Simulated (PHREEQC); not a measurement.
Synthetic water in mg/kgw, 50 °C, pH 7.03:

| constituent | mg/kgw |
|---|---|
| Na | 3800 |
| K | 20.4 |
| Ca | 53.7 |
| Mg | 299 |
| Cl | 6370 |
| S(6) as SO4 | 276 |
| Alkalinity as HCO3 | 55.5 |
| Si as SiO2 | 56.6 |
| Ba | 2.75 |

Valence states are taken as typed.

Computed with PHREEQC (Pitzer model, pitzer.dat).

Question: The ionic strength comes out as 0.206 mol/kgw. What activity coefficients do Ba+2, Cl-, Mg+2, HCO3-, Ca+2 get?

Answer: Ba+2 0.26, Cl- 0.71, Mg+2 0.29, HCO3- 0.75, Ca+2 0.27. Single-ion values are on the MacInnes scale.

No solid was allowed to form. Saturation is exceeded, for instance for Barite; the values hold only as long as no solid forms. Species that the database lacks are ignored. Constants without temperature data keep their 25 °C values here.
